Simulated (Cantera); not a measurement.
Source: NASA polynomial tables (part measured, part estimated), evaluated in Cantera. Values are per mole of reaction as written; species without (g) are pure solids or liquids, kept so even where they would boil at 1 bar.

**Question.** Between 350 and 750 K, where is each reaction favourable under standard conditions?
- 2 NO2(g) + 3 H2(g) + 4 Hg → 2 NH3(g) + 4 HgO

**Answer.** 
- 2 NO2(g) + 3 H2(g) + 4 Hg → 2 NH3(g) + 4 HgO: ΔG° is -345 kJ at 350 K and -140 kJ at 750 K; it stays negative (K > 1). ΔH° is -520 kJ and ΔS° -507 J/K at 750 K.
